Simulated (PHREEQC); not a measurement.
PHREEQC input (ion-association model, phreeqc.dat):

```
SOLUTION 1
  temp 55
  units mol/kgw
  pH 7 charge
  Cl 0.18813
  Cd 0.086
  Ca 6.5e-05
END
```

Output (species under 1e-10 mol/kgw left out):

```
Initial solution 1.

-----------------------------Solution composition------------------------------

	Elements           Molality       Moles

	Ca                6.500e-05   6.500e-05
	Cd                8.600e-02   8.600e-02
	Cl                1.881e-01   1.881e-01

----------------------------Description of solution----------------------------

                                       pH  =   1.887      Charge balance
                                       pe  =   4.000
    Specific Conductance (µS/cm,  55°C)  = 21181
                        Density (g/cm³)  =   0.99915
                               Volume (L)  =   1.01722
                        Activity of water  =   0.997
                 Ionic strength (mol/kgw)  =   1.185e-01
                       Mass of water (kg)  =   1.000e+00
                 Total alkalinity (eq/kg)  =  -1.600e-02
                       Temperature (°C)  =  55.00
                  Electrical balance (eq)  =   2.352e-14
 Percent error, 100*(Cat-|An|)/(Cat+|An|)  =   0.00
                               Iterations  =  13
                                  Total H  = 1.110284e+02
                                  Total O  = 5.550622e+01

----------------------------Distribution of species----------------------------

                                               Log       Log       Log    mole V
   Species          Molality    Activity  Molality  Activity     Gamma  cm³/mol

   H+              1.600e-02   1.296e-02    -1.796    -1.887    -0.091      0.00
   H2O             5.551e+01   9.965e-01     1.744    -0.002     0.000     18.28
Ca            6.500e-05
   Ca+2            6.500e-05   2.291e-05    -4.187    -4.640    -0.453    -17.29
Cd            8.600e-02
   CdCl+           5.476e-02   4.162e-02    -1.262    -1.381    -0.119     12.78
   Cd+2            1.585e-02   5.292e-03    -1.800    -2.276    -0.476    -17.27
   CdCl2           1.403e-02   1.442e-02    -1.853    -1.841     0.012     23.14
   CdCl3-          1.357e-03   1.031e-03    -2.868    -2.987    -0.119     54.73
   CdOHCl          2.299e-09   2.363e-09    -8.638    -8.627     0.012     (0)
   CdOH+           3.361e-10   2.555e-10    -9.474    -9.593    -0.119     (0)
Cl            1.881e-01
   Cl-             1.012e-01   7.518e-02    -0.995    -1.124    -0.129     18.54
   CdCl+           5.476e-02   4.162e-02    -1.262    -1.381    -0.119     12.78
   CdCl2           1.403e-02   1.442e-02    -1.853    -1.841     0.012     23.14
   CdCl3-          1.357e-03   1.031e-03    -2.868    -2.987    -0.119     54.73
   CdOHCl          2.299e-09   2.363e-09    -8.638    -8.627     0.012     (0)

------------------------------Saturation indices-------------------------------

  Phase               SI** log IAP   log K(328 K,   1 atm)

  Cd(OH)2         -12.15      1.50   13.65  Cd(OH)2
  H2(g)           -11.90    -15.04   -3.14  H2
  H2O(g)           -0.81     -0.00    0.81  H2O
  O2(g)           -50.45    -53.50   -3.05  O2

**For a gas, SI = log10(fugacity). Fugacity = pressure * phi / 1 atm.
  For ideal gases, phi = 1.
```

No solid was allowed to form. At this temperature some constants are extrapolated from 25 °C, and those without enthalpy data are left unchanged. Rows of some solids may be left out of the saturation table. The pe isn't typed and stays at its default of 4, so the indices of metals, sulfur and redox gases mean little. The printed conductance leaves out ions that have no diffusion coefficient in the database. Solids whose constants lack an enthalpy keep their 25 °C log K in the table.
